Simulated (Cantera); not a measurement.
A perfectly stirred reactor is fed with C₂H₆ : O₂ : N₂ = 1 : 3.18 : 15.9 (molar parts), equivalence ratio 1.1, at 800000 Pa; it is adiabatic with a 475 K inlet, and is followed from long to short residence time, starting on the burning branch (τ in s: 0.27, 0.11, 0.041, 0.016, 0.0061, 0.0024, 0.00092, 0.00035, 0.00014, 5.3e-05).

Computed with Cantera and GRI-Mech 3.0 (53 species, 325 reactions).

x: mole fraction; the columns are a selection and need not sum to one.

```json
[
 {"τ (s)": "0.27", "T (K)": "2103", "x C₂H₆": "7.32e-8", "x O₂": "5.46e-5", "x CH₄": "___", "x OH": "0.000294", "x N₂O": "2.10e-8"},
 {"τ (s)": "0.11", "T (K)": "2102", "x C₂H₆": "1.68e-7", "x O₂": "9.76e-5", "x CH₄": "___", "x OH": "0.000373", "x N₂O": "3.01e-8"},
 {"τ (s)": "0.041", "T (K)": "2098", "x C₂H₆": "4.01e-7", "x O₂": "0.000189", "x CH₄": "___", "x OH": "0.000517", "x N₂O": "4.82e-8"},
 {"τ (s)": "0.016", "T (K)": "2094", "x C₂H₆": "8.86e-7", "x O₂": "0.000356", "x CH₄": "___", "x OH": "0.000723", "x N₂O": "7.62e-8"},
 {"τ (s)": "0.0061", "T (K)": "2086", "x C₂H₆": "1.94e-6", "x O₂": "0.000672", "x CH₄": "___", "x OH": "0.00101", "x N₂O": "1.17e-7"},
 {"τ (s)": "0.0024", "T (K)": "2074", "x C₂H₆": "4.08e-6", "x O₂": "0.00121", "x CH₄": "___", "x OH": "0.00136", "x N₂O": "1.67e-7"},
 {"τ (s)": "0.00092", "T (K)": "2055", "x C₂H₆": "8.76e-6", "x O₂": "0.00216", "x CH₄": "___", "x OH": "0.00177", "x N₂O": "2.22e-7"},
 {"τ (s)": "0.00035", "T (K)": "2028", "x C₂H₆": "1.94e-5", "x O₂": "0.00374", "x CH₄": "___", "x OH": "0.00217", "x N₂O": "2.72e-7"},
 {"τ (s)": "0.00014", "T (K)": "1987", "x C₂H₆": "4.51e-5", "x O₂": "0.00639", "x CH₄": "___", "x OH": "0.00237", "x N₂O": "3.02e-7"},
 {"τ (s)": "5.3e-5", "T (K)": "1875", "x C₂H₆": "0.000197", "x O₂": "0.0156", "x CH₄": "___", "x OH": "0.00151", "x N₂O": "2.72e-7"}
]
```

Q: What belongs in the gaps?

A: 
- 0.27, x CH₄: 5.36e-6
- 0.11, x CH₄: 7.58e-6
- 0.041, x CH₄: 9.51e-6
- 0.016, x CH₄: 1.10e-5
- 0.0061, x CH₄: 1.30e-5
- 0.0024, x CH₄: 1.65e-5
- 0.00092, x CH₄: 2.42e-5
- 0.00035, x CH₄: 4.30e-5
- 0.00014, x CH₄: 9.34e-5
- 5.3e-5, x CH₄: 0.000466
